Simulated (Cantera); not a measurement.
What does this Cantera script print?

```python
import numpy as np
import cantera as ct

gas_names = """
    C CCL CCL2 CCL3 CCL4 CH CHCL CHCL3 CH2 CH2CL2 CH3 CH3CL CH4 C2 C2CL2 C2CL4 C2CL6 C2H C2HCL
    C2H2,acetylene C2H2,vinylidene C2H3,vinyl C2H4 C2H5 C2H6 C3 C3H3,propargyl C3H4,allene C3H4,propyne
    C3H4,cyclo- C3H5,allyl C3H6,propylene C3H6,cyclo- C3H7,n-propyl C3H7,i-propyl C3H8 C4 C4H2
    C4H4,1,3-cyclo- C4H6,butadiene C4H6,2-butyne C4H6,cyclo- C4H8,1-butene C4H8,cis2-buten
    C4H8,tr2-butene C4H8,isobutene C4H8,cyclo- C4H9,n-butyl C4H9,i-butyl C4H9,s-butyl C4H9,t-butyl
    C4H10,isobutane C4H10,n-butane C5 C5H6,1,3cyclo- C5H8,cyclo- C5H10,1-pentene C5H10,cyclo-
    C5H11,pentyl C5H11,t-pentyl C5H12,n-pentane C5H12,i-pentane CH3C(CH3)2CH3 C6H2 C6H5,phenyl C6H6
    C6H10,cyclo- C6H12,1-hexene C6H12,cyclo- C6H13,n-hexyl C7H7,benzyl C7H8 C7H14,1-heptene
    C7H15,n-heptyl C7H16,n-heptane C8H8,styrene C8H10,ethylbenz C8H16,1-octene C8H17,n-octyl
    C8H18,isooctane C8H18,n-octane C9H19,n-nonyl C10H8,naphthale C10H21,n-decyl C12H9,o-bipheny
    C12H10,bipheny CL CL2 H HCL H2 Si SiC SiC2 SiC4H12 SiCL SiCL2 SiCL3 SiCL4 SiH SiHCL3 SiH2 SiH2CL2
    SiH3 SiH3CL SiH4 Si2 Si2C Si3
""".split()
cond_names = """
    C(gr) C6H6(L) C7H8(L) C8H18(L),n-octa Si(cr) Si(L) SiC(b)
""".split()


def load(file, names, dense=False):
    # The tables refer to 1 bar. Condensed volumes are neglected.
    table = {s.name: s for s in ct.Species.list_from_file(file)}
    out = []
    for n in names:
        d = dict(table[n].input_data)
        d["thermo"] = dict(d["thermo"], **{"reference-pressure": 1e5})
        if dense:
            d["equation-of-state"] = {"model": "constant-volume", "density": "1e6 g/cm^3"}
        out.append(ct.Species.from_dict(d))
    return out


gas = ct.Solution(thermo="ideal-gas", species=load("nasa_gas.yaml", gas_names))
cond = {s.name: ct.Solution(thermo="fixed-stoichiometry", species=[s], name=s.name)
        for s in load("nasa_condensed.yaml", cond_names, dense=True)}
atoms = {
    'CH3SiH3': {'C': 1, 'H': 6, 'Si': 1},
    'HCl': {'H': 1, 'CL': 1},
    'H2': {'H': 2},
}
top_T = {'C(gr)': 4500, 'SiC(b)': 3050}  # K; cautious upper limits of use, not melting points


def equilibrate(T, P, feed):
    n = {}
    for name, mol in feed.items():
        for a, k in atoms[name].items():
            n[a] = n.get(a, 0.0) + k * mol
    gas.TPX = T, P, n
    mass = sum(n.values()) * gas.mean_molecular_weight
    gas.equilibrate("TP")
    valid = [c for c in cond.values() if c.min_temp <= T <= top_T.get(c.name, c.max_temp)]
    mix = ct.Mixture([(gas, mass / gas.mean_molecular_weight)] + [(c, 0.0) for c in valid])
    mix.T, mix.P = T, P
    mix.equilibrate("TP", solver="vcs", rtol=1e-11, max_steps=5000)
    return mix


results = []
feed = {'CH3SiH3': 1, 'HCl': 0.3, 'H2': 1300}  # mol
T = 1275  # K
P = 10000  # Pa
mix = equilibrate(T, P, feed)
results.append((T, P, feed, dict(zip(mix.species_names, mix.species_moles))))
x = sorted(zip(gas.X, gas.species_names), reverse=True)
print(f"T = {T:g} K  P = {P:g} Pa  gas = {mix.phase_moles(0):.4g} mol")
print("   x: " + "  ".join(f"{s} {v:.3e}" for v, s in x if v > 1e-06))
print("   condensed (mol): " + ("  ".join(f"{mix.phase(i).name} {mix.phase_moles(i):.4g}"
      for i in range(1, mix.n_phases) if mix.phase_moles(i) > 1e-12) or "none"))
```

Result:

```
T = 1275 K  P = 10000 Pa  gas = 1303 mol
   x: H2 9.998e-01  HCL 2.299e-04  CH4 2.402e-06  H 2.331e-06
   condensed (mol): Si(cr) 0.00275  SiC(b) 0.9969
```

These are equilibrium values from Cantera (NASA tables, ideal gas, pure condensed phases), not measurements of a reactor. The feed counts by its element totals alone. Mutual solubility and eutectic melting of coexisting phases are not modelled.
